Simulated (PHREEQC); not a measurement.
PHREEQC input (ion-association model, phreeqc.dat):

```
SOLUTION 1
  temp 25
  units mol/kgw
  pH 7 charge
  Cl 0.22
  Cu(2) 0.11
  S(6) 0.11
  B 0.001
END
```

Output (species under 1e-08 mol/kgw left out):

```
Initial solution 1.

-----------------------------Solution composition------------------------------

	Elements           Molality       Moles

	B                 1.000e-03   1.000e-03
	Cl                2.200e-01   2.200e-01
	Cu(2)             1.100e-01   1.100e-01
	S(6)              1.100e-01   1.100e-01

----------------------------Description of solution----------------------------

                                       pH  =   0.940      Charge balance
                                       pe  =   4.000
    Specific Conductance (µS/cm,  25°C)  = 58418
                        Density (g/cm³)  =   1.01714
                               Volume (L)  =   1.00835
                        Activity of water  =   0.990
                 Ionic strength (mol/kgw)  =   4.213e-01
                       Mass of water (kg)  =   1.000e+00
                 Total alkalinity (eq/kg)  =  -2.200e-01
                       Temperature (°C)  =  25.00
                  Electrical balance (eq)  =   6.536e-15
 Percent error, 100*(Cat-|An|)/(Cat+|An|)  =   0.00
                               Iterations  =  11
                                  Total H  = 1.112354e+02
                                  Total O  = 5.594922e+01

----------------------------Distribution of species----------------------------

                                               Log       Log       Log    mole V
   Species          Molality    Activity  Molality  Activity     Gamma  cm³/mol

   H+              1.491e-01   1.148e-01    -0.827    -0.940    -0.113      0.00
   H2O             5.551e+01   9.905e-01     1.744    -0.004     0.000     18.07
B             1.000e-03
   H3BO3           1.000e-03   1.102e-03    -3.000    -2.958     0.042     39.23
Cl            2.200e-01
   Cl-             2.073e-01   1.371e-01    -0.683    -0.863    -0.179     18.64
   CuCl+           1.167e-02   7.731e-03    -1.933    -2.112    -0.179      1.50
   CuCl2           5.167e-04   5.694e-04    -3.287    -3.245     0.042     31.02
   CuCl3-          4.180e-07   2.770e-07    -6.379    -6.557    -0.179     (0)
Cu(2)         1.100e-01
   Cu+2            7.981e-02   2.095e-02    -1.098    -1.679    -0.581    -25.50
   CuSO4           1.801e-02   1.984e-02    -1.745    -1.702     0.042     13.09
   CuCl+           1.167e-02   7.731e-03    -1.933    -2.112    -0.179      1.50
   CuCl2           5.167e-04   5.694e-04    -3.287    -3.245     0.042     31.02
   CuCl3-          4.180e-07   2.770e-07    -6.379    -6.557    -0.179     (0)
S(6)          1.100e-01
   HSO4-           7.089e-02   5.180e-02    -1.149    -1.286    -0.136     40.82
   SO4-2           2.110e-02   4.640e-03    -1.676    -2.334    -0.658     16.84
   CuSO4           1.801e-02   1.984e-02    -1.745    -1.702     0.042     13.09

------------------------------Saturation indices-------------------------------

  Phase               SI** log IAP   log K(298 K,   1 atm)

  H2(g)            -9.93    -13.03   -3.10  H2
  H2O(g)           -1.51     -0.00    1.50  H2O
  O2(g)           -63.44    -66.33   -2.89  O2

**For a gas, SI = log10(fugacity). Fugacity = pressure * phi / 1 atm.
  For ideal gases, phi = 1.
```

No solid was allowed to form. Complexes and solids missing from the database can't appear. Rows of some solids may be left out of the saturation table. The pe isn't typed and stays at its default of 4, so the indices of metals, sulfur and redox gases mean little.
